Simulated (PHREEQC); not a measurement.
0.85 mol of Quartz (SiO2) reacts with 1 kg of water at 25 °C by the database's rate law, with 49 m² per mol, salt factor 1. O2 is buffered at 0.21 atm. CO2 from the air is kept out. Nothing may precipitate in this run.

Model: ion-association model, phreeqc.dat, run in PHREEQC.

```csv
time (s),pH,dissolved Si (mol/kgw),SI of Quartz
6000,7.00,5.08e-9,-4.31
9510,7.00,8.05e-9,-4.11
15100,7.00,1.28e-8,-3.91
37900,7.00,3.21e-8,-3.51
60000,7.00,5.08e-8,-3.31
95100,7.00,8.04e-8,-3.11
239000,7.00,2.02e-7,-2.71
379000,7.00,3.20e-7,-2.51
600000,7.00,5.06e-7,-2.32
951000,6.99,8.01e-7,-2.12
1510000,6.99,1.27e-6,-1.92
3790000,6.99,3.16e-6,-1.52
6000000,6.98,4.95e-6,-1.33
```
